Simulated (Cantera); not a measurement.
Input: 1 mol Si, 3.6 mol CO2, 2.1 mol N2.

Cantera equilibrium calculation (NASA polynomials, part measured and part estimated; ideal gas, pure solids and liquids). Candidate condensed phases: C, Si, SiC, SiO2, Si2N2O, Si3N4; 34 gas species. The tables hold silica as quartz up to 1696 K and as liquid above; real silica turns to tridymite and cristobalite and melts near 1996 K. The numbers say what is thermodynamically allowed, not how fast it happens.

Stable condensed phases, one row left out:

```
T in K \ P in Pa
            0.10    0.50     2.5      13      63     320    1600    7900   40000  200000 1000000
   1900        A       A       B       B       B       B       B       B       B       B       B
   1850        A       A       B       B       B       B       B       B       B       B       B
   1800        A       B       B       B       B       B       B       B       B       B       B
   1750        A       B       B       B       B       B       B       B       B       B       B
   1650        B       B       B       B       B       B       B       B       B       B       B
   1600        B       B       B       B       B       B       B       B       B       B       B
   1550        B       B       B       B       B       B       B       B       B       B       B
   1500        B       B       B       B       B       B       B       B       B       B       B
   1450        B       B       B       B       B       B       B       B       B       B       B
   1400        B       B       B       B       B       B       B       B       B       B       B
   1350        B       B       B       B       B       B       B       B       B       B       B
   1300        B       B       B       B       B       B       B       B       B       B       B
```

A: gas only; B: SiO2.

Problem. Give the row for 1700 K.

Solution. 0.10: SiO2; 0.50: SiO2; 2.5: SiO2; 13: SiO2; 63: SiO2; 320: SiO2; 1600: SiO2; 7900: SiO2; 40000: SiO2; 200000: SiO2; 1000000: SiO2.
